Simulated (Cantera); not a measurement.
An isothermal, constant-pressure homogeneous reactor starts with 0.556 % CH2O, 0.248 % O2, 99.2 % N2, at 1100 K and 220000 Pa.

Computed with Cantera and GRI-Mech 3.0 (53 species, 325 reactions).

One state of this run: x CH2O = 4.22e-10; x O2 = 5.53e-7; x NO = 7.65e-8; x CH3 = 1.45e-10; x H2O2 = 9.41e-11; x H2 = 0.00171. x: mole fraction; the columns are a selection and need not sum to one.

Question: Which value of t (s) does it belong to?
A) 7.00e-5
B) 0.304
C) 20.0
D) 0.0186

Answer: D, 0.0186
